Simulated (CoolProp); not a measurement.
A single-stage vapour-compression cycle with the fluid: evaporating at 304.15 K (dew point), condensing at 347.15 K (bubble point), superheat 0 K, subcooling 0 K, compressor efficiency 0.6, no pressure losses. The same conditions are run with several fluids, on thermodynamics alone (safety and materials aside).

Values from CoolProp's reference Helmholtz-energy equation of state of each fluid (isopentane: Lemmon 2006; R227EA: Lemmon 2016; R1336mzz(E): Akasaka 2023; R113: Marx 1992; n-perfluoropentane: Gao 2022; R141b: Lemmon 2006).

```tsv
fluid	cooling COP	pressure ratio	discharge temperature (K)	refrigerating effect (kJ/kg)	volumetric capacity (kJ/m³)
isopentane	?	?	348.5	236	799
R227EA	2.50	?	347.2	52.3	2270
R1336mzz(E)	3.06	3.45	347.9	85.3	1450
R113	3.52	3.99	353.0	109	468
n-perfluoropentane	2.61	3.78	347.2	42.6	?
R141b	?	3.70	366.9	172	806
```

Task: What belongs in the gaps?

Result: 
- isopentane, cooling COP: 3.39
- isopentane, pressure ratio: 3.49
- R227EA, pressure ratio: 2.99
- n-perfluoropentane, volumetric capacity (kJ/m³): 555
- R141b, cooling COP: 3.63

The compression ends wet for: R227EA; n-perfluoropentane.
